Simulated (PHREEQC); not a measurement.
A made-up water analysis in mg/kgw, 25 °C, pH 3.38, pe 9.3:

```
constituent  mg/kgw
-----------  ------
Na             2370
K                41
Ca              249
Mg              106
Cl              410
S(6) as SO4    8620
F              0.25
Cu(2)            35
Fe(3)          1350
Pb              297
```

Valence states are taken as typed.

Model: ion-association model, wateq4f.dat, run in PHREEQC.

Task: Give the saturation index SI = log(IAP/K) of Fe(OH)3(a) (Fe(OH)3), Gypsum (CaSO4:2H2O), before anything precipitates. Which could form?

Result: Fe(OH)3(a) +0.84; Gypsum -0.22. Supersaturated: Fe(OH)3(a). (pH 3.38.)

Fluoro complexes past AlF4- and FeF3 are missing from the database.

A positive SI says that a solid can form, not how fast.
